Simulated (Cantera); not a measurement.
Source: NASA polynomial tables (part measured, part estimated), evaluated in Cantera. Values are per mole of reaction as written; species without (g) are pure solids or liquids, kept so even where they would boil at 1 bar. VO: taken at fixed stoichiometry.

1.333 Fe + O2(g) = 0.6667 Fe2O3

```json
[
 {"T (K)": "300", "ΔH° (kJ)": "-550.2", "ΔS° (J/K)": "-183.3", "ΔG° (kJ)": "-495.2", "log10 K": "86.22", "condensed phases": "Fe(α), Fe2O3(s)"},
 {"T (K)": "1000", "ΔH° (kJ)": "-538.3", "ΔS° (J/K)": "-163.8", "ΔG° (kJ)": "-374.5", "log10 K": "19.56", "condensed phases": "Fe(α), Fe2O3(s)"},
 {"T (K)": "1200", "ΔH° (kJ)": "?", "ΔS° (J/K)": "?", "ΔG° (kJ)": "?", "log10 K": "?", "condensed phases": "Fe(γ), Fe2O3(s)"},
 {"T (K)": "1400", "ΔH° (kJ)": "-538.0", "ΔS° (J/K)": "-164.0", "ΔG° (kJ)": "-308.5", "log10 K": "11.51", "condensed phases": "Fe(γ), Fe2O3(s)"},
 {"T (K)": "1600", "ΔH° (kJ)": "-536.1", "ΔS° (J/K)": "-162.7", "ΔG° (kJ)": "-275.8", "log10 K": "9.00", "condensed phases": "Fe(γ), Fe2O3(s)"},
 {"T (K)": "1800", "ΔH° (kJ)": "?", "ΔS° (J/K)": "?", "ΔG° (kJ)": "?", "log10 K": "?", "condensed phases": "Fe(δ), Fe2O3(s)"}
]
```

Task: Some entries are withheld; supply them.

Result: 
- 1200, ΔH° (kJ): -540.6
- 1200, ΔS° (J/K): -166.0
- 1200, ΔG° (kJ): -341.5
- 1200, log10 K: 14.86
- 1800, ΔH° (kJ): -536.2
- 1800, ΔS° (J/K): -162.8
- 1800, ΔG° (kJ): -243.3
- 1800, log10 K: 7.06
